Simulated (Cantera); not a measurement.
Predominance diagram of Cu at 327 °C against the partial pressures of O₂ and F₂ (log10, bar). Standard-state values (1 bar) from the NASA 1993 polynomials, evaluated with Cantera. Candidates: Cu(s), CuF₂(s), CuO(s), Cu₂O(s). Only these pure phases compete in this equilibrium. 

Q: Which phase is stable at these pairs, and which metal-bearing vapour leads over it? (-19.7, -22.2); (-19.7, -33.2); (-3.9, 0); (-5.2, -11.1); (-10.5, -60.9); (0, -11.1); (-19.7, -66.5)

A: 
```json
[
 {"log p(O₂)": "-19.7", "log p(F₂)": "-22.2", "phase": "CuF₂(s)", "chief vapour": "CuF₂", "log p (bar)": "-14.0"},
 {"log p(O₂)": "-19.7", "log p(F₂)": "-33.2", "phase": "CuF₂(s)", "chief vapour": "CuF₂", "log p (bar)": "-14.0"},
 {"log p(O₂)": "-3.9", "log p(F₂)": "0", "phase": "CuF₂(s)", "chief vapour": "CuF₂", "log p (bar)": "-14.0"},
 {"log p(O₂)": "-5.2", "log p(F₂)": "-11.1", "phase": "CuF₂(s)", "chief vapour": "CuF₂", "log p (bar)": "-14.0"},
 {"log p(O₂)": "-10.5", "log p(F₂)": "-60.9", "phase": "CuO(s)", "chief vapour": "Cu", "log p (bar)": "-26.0"},
 {"log p(O₂)": "0", "log p(F₂)": "-11.1", "phase": "CuF₂(s)", "chief vapour": "CuF₂", "log p (bar)": "-14.0"},
 {"log p(O₂)": "-19.7", "log p(F₂)": "-66.5", "phase": "Cu₂O(s)", "chief vapour": "Cu", "log p (bar)": "-23.0"}
]
```
